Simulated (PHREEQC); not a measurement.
PHREEQC input (Pitzer model, pitzer.dat):

```
SOLUTION 1
  temp 25
  units mol/kgw
  pH 7 charge
  S(6) 0.39
  Mg 0.39
  Cl 2.8
  K 5.5
  Br 2.7
END
```

Output (species under 1e-08 mol/kgw left out):

```
Initial solution 1.

-----------------------------Solution composition------------------------------

	Elements           Molality       Moles

	Br                2.700e+00   2.700e+00
	Cl                2.800e+00   2.800e+00
	K                 5.500e+00   5.500e+00
	Mg                3.900e-01   3.900e-01
	S(6)              3.900e-01   3.900e-01

----------------------------Description of solution----------------------------

                                       pH  =   5.967      Charge balance
                                       pe  =   4.000
    Specific Conductance (µS/cm,  25°C)  = 251290
                        Density (g/cm³)  =   1.31023
                               Volume (L)  =   1.20360
                        Activity of water  =   0.795
                 Ionic strength (mol/kgw)  =   7.060e+00
                       Mass of water (kg)  =   1.000e+00
                 Total alkalinity (eq/kg)  =   2.971e-14
                       Temperature (°C)  =  25.00
                  Electrical balance (eq)  =   1.698e-10
 Percent error, 100*(Cat-|An|)/(Cat+|An|)  =   0.00
                               Iterations  =  11
                         Gamma iterations  =   5
                      Osmotic coefficient  =   1.07943
                         Density of water  =   0.99704
                                  Total H  = 1.110124e+02
                                  Total O  = 5.706622e+01

----------------------------Distribution of species----------------------------

                                                    MacInnes  MacInnes
                                MacInnes       Log       Log       Log    mole V
   Species          Molality    Activity  Molality  Activity     Gamma  cm³/mol

   H+              2.626e-07   1.079e-06    -6.581    -5.967     0.614      0.00
   OH-             1.502e-08   7.462e-09    -7.823    -8.127    -0.304      6.06
   H2O             5.551e+01   7.953e-01     1.744    -0.099     0.000     18.07
Br            2.700e+00
   Br-             2.700e+00   2.011e+00     0.431     0.304    -0.128     26.23
Cl            2.800e+00
   Cl-             2.800e+00   1.785e+00     0.447     0.252    -0.196     20.24
K             5.500e+00
   K+              5.500e+00   3.485e+00     0.740     0.542    -0.198     12.59
Mg            3.900e-01
   Mg+2            3.900e-01   5.055e-01    -0.409    -0.296     0.113    -17.31
   MgOH+           1.726e-06   5.786e-07    -5.763    -6.238    -0.475     (0)
S(6)          3.900e-01
   SO4-2           3.900e-01   5.000e-03    -0.409    -2.301    -1.892     27.34
   HSO4-           1.478e-06   5.138e-07    -5.830    -6.289    -0.459     42.15

------------------------------Saturation indices-------------------------------

  Phase               SI** log IAP   log K(298 K,   1 atm)

  Arcanite          0.66     -1.22   -1.88  K2SO4
  Bischofite       -4.98     -0.39    4.59  MgCl2:6H2O
  Brucite          -5.67    -16.55  -10.88  Mg(OH)2
  Carnallite       -4.02      0.40    4.42  KMgCl3:6H2O
  Epsomite         -1.45     -3.29   -1.85  MgSO4:7H2O
  H2O(g)           -1.60     -0.10    1.50  H2O
  Hexahydrite      -1.63     -3.19   -1.57  MgSO4:6H2O
  Kainite          -1.91     -2.10   -0.19  KMgClSO4:3H2O
  Kieserite        -2.43     -2.70   -0.27  MgSO4:H2O
  Leonhardite      -2.11     -3.00   -0.89  MgSO4:4H2O
  Leonite          -0.23     -4.21   -3.98  K2Mg(SO4)2:4H2O
  MgCl2_2H2O      -14.55      0.01   14.56  MgCl2:2H2O
  MgCl2_4H2O       -7.17     -0.19    6.98  MgCl2:4H2O
  Misenite        -36.77    -47.57  -10.81  K8H6(SO4)7
  Pentahydrite     -1.81     -3.09   -1.28  MgSO4:5H2O
  Schoenite        -0.08     -4.41   -4.33  K2Mg(SO4)2:6H2O
  Sylvite          -0.11      0.79    0.90  KCl

**For a gas, SI = log10(fugacity). Fugacity = pressure * phi / 1 atm.
  For ideal gases, phi = 1.
```

No solid was allowed to form. The solution is supersaturated, for example in Arcanite, so a real one may precipitate; this is no full list. Rows of some solids may be left out of the saturation table. The pe isn't typed and stays at its default of 4, so the indices of metals, sulfur and redox gases mean little.
